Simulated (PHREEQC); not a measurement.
# Hard or scaling water

A solution holds 0.25 mol/kgw BaCl2, 0.00015 mol/kgw Na2SO4 and 2e-07 mol/kgw H4SiO4, at 25 °C. Closed to the air; pH follows from the charge balance.

The numbers come from PHREEQC with the ion-association model, phreeqc.dat.

```yaml
ionic_strength: 0.750 mol/kgw
activity_of_water: 0.987
density: 1.042 g/cm³
```

| species | molality | activity | log γ |
|---|---|---|---|
| Cl- | 0.500 | 0.312 | -0.205 |
| Ba+2 | 0.250 | 0.0485 | -0.712 |
| Na+ | 0.000300 | 0.000216 | -0.143 |
| BaSO4 | 0.000117 | 0.000139 | 0.075 |
| SO4-2 | 3.29e-5 | 5.72e-6 | -0.759 |
| H4SiO4 | 2.00e-7 | 2.37e-7 | 0.075 |

This is a speciation only: nothing precipitates in the calculation. Saturation is exceeded, for instance for Barite; the values hold only as long as no solid forms. The ionic strength is past about 0.7 mol/kgw, beyond the range of this activity model, so the values are rough.
